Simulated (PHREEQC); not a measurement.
PHREEQC input (ion-association model, wateq4f.dat):

```
SOLUTION 1
  temp 82
  units mmol/kgw
  pH 7 charge
  Cs 3.9
  C(4) 14
  Na 28
  N(5) 0.18
END
```

Output (species under 1e-12 mol/kgw left out):

```
Initial solution 1.

-----------------------------Solution composition------------------------------

	Elements           Molality       Moles

	C(4)              1.400e-02   1.400e-02
	Cs                3.900e-03   3.900e-03
	N(5)              1.800e-04   1.800e-04
	Na                2.800e-02   2.800e-02

----------------------------Description of solution----------------------------

                                       pH  =  10.240      Charge balance
                                       pe  =   4.000
                        Activity of water  =   0.999
                 Ionic strength (mol/kgw)  =   2.761e-02
                       Mass of water (kg)  =   1.000e+00
                 Total alkalinity (eq/kg)  =   3.172e-02
                       Total CO2 (mol/kg)  =   1.400e-02
                       Temperature (°C)  =  82.00
                  Electrical balance (eq)  =  -5.994e-14
 Percent error, 100*(Cat-|An|)/(Cat+|An|)  =  -0.00
                               Iterations  =   7
                                  Total H  = 1.110198e+02
                                  Total O  = 5.555432e+01

----------------------------Distribution of species----------------------------

                                               Log       Log       Log    mole V
   Species          Molality    Activity  Molality  Activity     Gamma  cm³/mol

   OH-             5.564e-03   4.632e-03    -2.255    -2.334    -0.080     (0)
   H+              6.652e-11   5.749e-11   -10.177   -10.240    -0.063      0.00
   H2O             5.551e+01   9.993e-01     1.744    -0.000     0.000     18.56
C(4)          1.400e-02
   NaCO3-          8.215e-03   6.942e-03    -2.085    -2.159    -0.073     (0)
   CO3-2           3.941e-03   2.009e-03    -2.404    -2.697    -0.293     (0)
   HCO3-           1.830e-03   1.546e-03    -2.738    -2.811    -0.073     (0)
   NaHCO3          1.435e-05   1.444e-05    -4.843    -4.841     0.003     (0)
   CO2             1.958e-07   1.971e-07    -6.708    -6.705     0.003     (0)
Cs            3.900e-03
   Cs+             3.900e-03   3.266e-03    -2.409    -2.486    -0.077     (0)
N(5)          1.800e-04
   NO3-            1.800e-04   1.492e-04    -3.745    -3.826    -0.082     (0)
Na            2.800e-02
   Na+             1.977e-02   1.661e-02    -1.704    -1.780    -0.076     (0)
   NaCO3-          8.215e-03   6.942e-03    -2.085    -2.159    -0.073     (0)
   NaHCO3          1.435e-05   1.444e-05    -4.843    -4.841     0.003     (0)

------------------------------Saturation indices-------------------------------

  Phase               SI** log IAP   log K(355 K,   1 atm)

  CO2(g)           -4.80     -6.71   -1.91  CO2
  H2(g)           -28.48    -31.84   -3.36  H2
  H2O(g)           -0.27     -0.00    0.27  H2O
  Nahcolite        -4.48     -4.59   -0.11  NaHCO3
  Natron           -6.80     -6.26    0.54  Na2CO3:10H2O
  O2(g)           -10.16    -13.26   -3.11  O2
  Thermonatrite    -6.05     -6.26   -0.20  Na2CO3:H2O
  Trona            -7.94    -10.85   -2.91  NaHCO3:Na2CO3:2H2O

**For a gas, SI = log10(fugacity). Fugacity = pressure * phi / 1 atm.
  For ideal gases, phi = 1.
```

This is a speciation only: nothing precipitates in the calculation. At this temperature some constants are extrapolated from 25 °C, and those without enthalpy data are left unchanged. Rows of some solids may be left out of the saturation table. The pe isn't typed and stays at its default of 4, so the indices of metals, sulfur and redox gases mean little. Solids whose constants lack an enthalpy keep their 25 °C log K in the table.
